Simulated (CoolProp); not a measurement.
The fluid at 240.94 K and 0.0348 MPa is throttled through a valve to 0.00417 MPa with no heat exchange. The same conditions are run with several fluids, on thermodynamics alone (safety and materials aside).

Model: reference Helmholtz-energy equation of state of each fluid (C3F8 (R218): Lemmon 2006; CH2F2 (R32): Tillner-Roth 1997; R404A: Lemmon 2003; R1123: Akasaka 2020; CHF3 (R23): Penoncello 2003), in CoolProp. Blends and air are pseudo-pure fits.

```csv
fluid,temperature change (K),final density (kg/m³)
C3F8 (R218),(withheld),0.394
CH2F2 (R32),(withheld),(withheld)
R404A,-1.2,(withheld)
R1123,-0.8,(withheld)
CHF3 (R23),-0.8,(withheld)
```

Q: What belongs in the gaps?

A: 
- C3F8 (R218), temperature change (K): -0.9
- CH2F2 (R32), temperature change (K): -1.8
- CH2F2 (R32), final density (kg/m³): 0.109
- R404A, final density (kg/m³): 0.205
- R1123, final density (kg/m³): 0.171
- CHF3 (R23), final density (kg/m³): 0.146
